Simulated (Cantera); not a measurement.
Hydrogen reduction and annealing atmospheres: FeS + H2 + N2

Input: 1 mol FeS, a varied amount of H2, 10 mol N2, held at 1 atm.

These are equilibrium values from Cantera (NASA tables, ideal gas, pure condensed phases), not measurements of a reactor. Candidate condensed phases: Fe, FeS, FeS2, S; 16 gas species. Metal and sulfide melt together well below either melting point, which pure phases cannot show. Mutual solubility and eutectic melting of coexisting phases are not modelled. FeS: taken at fixed stoichiometry. Rates play no part.

Stable condensed phases:

```
T in K \ n(H2) in mol
           31   46   70  110  160  240  370  550  830 1300 1900 2900
   2100     A    A    A    A    A    A    A    A    A    B    B    B
   1950     A    A    A    A    A    A    A    A    A    A    A    A
   1800     C    A    A    A    A    A    A    A    A    A    A    A
   1650     C    C    A    A    A    A    A    A    A    A    A    A
   1500     C    C    A    A    A    A    A    A    A    A    A    A
   1350     C    C    C    C    A    A    A    A    A    A    A    A
   1200     C    C    C    C    C    A    A    A    A    A    A    A
   1050     C    C    C    C    C    C    C    C    A    A    A    A
    900     C    C    C    C    C    C    C    C    C    C    C    A
    750     C    C    C    C    C    C    C    C    C    C    C    C
```

A: Fe; B: gas only; C: Fe + FeS.
